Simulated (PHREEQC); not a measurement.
## Ultrapure water in contact with air or piping (model solution)

A made-up water analysis in mg/L, 80 °C, pH 5.61, pe 2:

| constituent | mg/L |
|---|---|
| Na | 0.0208 |
| K | 0.000205 |
| Ca | 0.00938 |
| Mg | 0.000493 |
| Cl | 0.017 |
| S(6) as SO4 | 0.00437 |
| Alkalinity as HCO3 | 0.0528 |
| Zn | 0.000146 |
| Sr | 5.51e-05 |
| Si as SiO2 | 0.000267 |

Valence states are taken as typed.

All values are PHREEQC results (ion-association model, phreeqc.dat), not measurements.

**Question.** Give the saturation index SI = log(IAP/K) of Quartz (SiO2), Chalcedony (SiO2), before anything precipitates. Which could form?

**Answer.** Quartz -5.06; Chalcedony -5.34. All of them are undersaturated.

Constants without temperature data keep their 25 °C values here.

A positive SI says that a solid can form, not how fast.
